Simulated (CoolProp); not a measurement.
A single-stage vapour-compression cycle with the fluid: evaporating at 234.15 K (dew point), condensing at 294.15 K (bubble point), superheat 5 K, subcooling 0 K, compressor efficiency 0.85, no pressure losses. The same conditions are run with several fluids, on thermodynamics alone (safety and materials aside).

Values from CoolProp's reference Helmholtz-energy equation of state of each fluid (R507A: Lemmon 2003; R22: Kamei 1995; nitrous oxide: Lemmon 2006; R407C: Lemmon 2003; dimethyl ether: Wu 2011; R1234yf: Lemmon 2022). Blends and air are pseudo-pure fits.

Q: Rank R507A, R22, nitrous oxide, R407C, dimethyl ether, R1234yf by cooling COP, highest first.

A: dimethyl ether (2.64), R22 (2.55), R1234yf (2.39), R507A (2.31), R407C (2.19), nitrous oxide (1.99)

```csv
fluid,pressure ratio,discharge temperature (K),refrigerating effect (kJ/kg),volumetric capacity (kJ/m³)
R507A,7.95,314.7,114,874
R22,8.49,350.4,166,826
nitrous oxide,5.31,367.2,185,4520
R407C,11.8,342.9,161,653
dimethyl ether,10.1,339.8,350,433
R1234yf,9.33,305.7,113,437
```
